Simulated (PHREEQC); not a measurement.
Predominance of Ag at 25 °C: total Ag 4e-05 mol/kgw, in an inert sodium salt; pH is set by adding NaOH or an inert acid, and the ionic strength runs from 0.10 to 0.24 mol/kgw over the map. No CO2 enters from the air. The second axis is pe, inside the stability field of water, with full redox equilibrium. Solids allowed: Ag2O, AgMetal. Others were left out.  Each point names the form that holds most of the Ag.

Computed with PHREEQC (ion-association model, wateq4f.dat).

**Question.** Which form predominates at each of these points? (1) pH 4, pe 11 (Eh 0.65 V); (2) pH 6, pe 12.5 (Eh 0.74 V); (3) pH 6, pe -2.5 (Eh -0.15 V); (4) pH 6, pe 3.5 (Eh 0.21 V).

**Answer.** (1) Ag+; (2) Ag+; (3) AgMetal (solid); (4) AgMetal (solid).

Phases and species missing from the database can't appear, and slow reactions may keep a real system off this map.
